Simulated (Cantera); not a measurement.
Cantera run, input and output.

```python
import numpy as np
import cantera as ct

gas = ct.Solution("gri30.yaml")
gas.TPX = 625, 560000, {'CH3OH': 1, 'O2': 1.25, 'N2': 4.7, 'H2O': 0.14}
inlet = ct.Reservoir(gas, clone=True)
gas.equilibrate("HP")  # start burning
reactor = ct.IdealGasConstPressureReactor(gas, energy="on", clone=False)
exhaust = ct.Reservoir(gas, clone=True)
tau = [0.37, 0.11, 0.035, 0.011, 0.0034, 0.001, 0.00032, 9.9e-05, 3e-05, 9.4e-06][0]
for a, b in ((inlet, reactor), (reactor, exhaust)):
    ct.MassFlowController(a, b, mdot=lambda t: reactor.mass / tau)
net = ct.ReactorNet([reactor])
show = ['CH3OH', 'O2', 'H2O', 'CH2O', 'H2O2']

rows = []
print(f"{'tau/s':>10s}{'T/K':>9s}" + "".join(f"{s:>11s}" for s in show))
for tau in [0.37, 0.11, 0.035, 0.011, 0.0034, 0.001, 0.00032, 9.9e-05, 3e-05, 9.4e-06]:
    net.initial_time = 0.0
    net.advance(30 * tau)
    before = gas.X
    net.advance(40 * tau)
    drift = np.max(np.abs(gas.X - before) / (gas.X + 1e-9))
    rows.append([gas.T, *gas[show].X, drift])
    print(f"{tau:10.3e}{gas.T:9.1f}" + "".join(f"{x:11.3e}" for x in gas[show].X))
```

Result:

```
     tau/s      T/K      CH3OH         O2        H2O       CH2O       H2O2
 3.700e-01   2347.7  7.825e-08  1.843e-04  2.493e-01  9.408e-08  4.033e-08
 1.100e-01   2346.6  2.536e-07  2.130e-04  2.492e-01  2.974e-07  4.444e-08
 3.500e-02   2343.8  7.268e-07  2.925e-04  2.489e-01  8.316e-07  5.583e-08
 1.100e-02   2336.7  1.916e-06  5.016e-04  2.482e-01  2.115e-06  8.552e-08
 3.400e-03   2321.6  4.645e-06  9.988e-04  2.467e-01  4.925e-06  1.518e-07
 1.000e-03   2292.1  1.103e-05  2.093e-03  2.439e-01  1.130e-05  2.784e-07
 3.200e-04   2246.8  2.454e-05  3.953e-03  2.398e-01  2.441e-05  4.606e-07
 9.900e-05   2178.7  5.843e-05  7.045e-03  2.342e-01  5.606e-05  7.312e-07
 3.000e-05   2086.1  1.625e-04  1.227e-02  2.277e-01  1.479e-04  1.173e-06
 9.400e-06   1911.7  8.365e-04  2.819e-02  2.189e-01  7.037e-04  3.194e-06
```

Computed with Cantera and GRI-Mech 3.0 (53 species, 325 reactions). GRI-Mech 3.0 was tuned for natural gas; its chemistry of methanol as a main component is partial and can be far from experiment.
